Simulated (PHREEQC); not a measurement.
0.2 mol of Iodyrite (AgI) is brought to equilibrium with 1 kg of water holding 0.19 mol/kgw NaHCO3, at 25 °C under several pressures of CO2. Oxygen is held at 0.21 atm. Only these solids could form: Iodyrite, Ag2O, Ag2CO3, Nahcolite, Natron.

The numbers come from PHREEQC with the ion-association model, wateq4f.dat.

Task: Predict pH, HCO3- (mol/kgw) at log pCO2 (atm) = -3.5, -2, -1, 0.

Result: 
```tsv
log pCO2 (atm)	pH	HCO3- (mol/kgw)
-3.5	9.86	0.0461
-2	8.84	0.139
-1	7.94	0.174
0	6.95	0.179
```

Complexes and solids missing from the database can't appear.
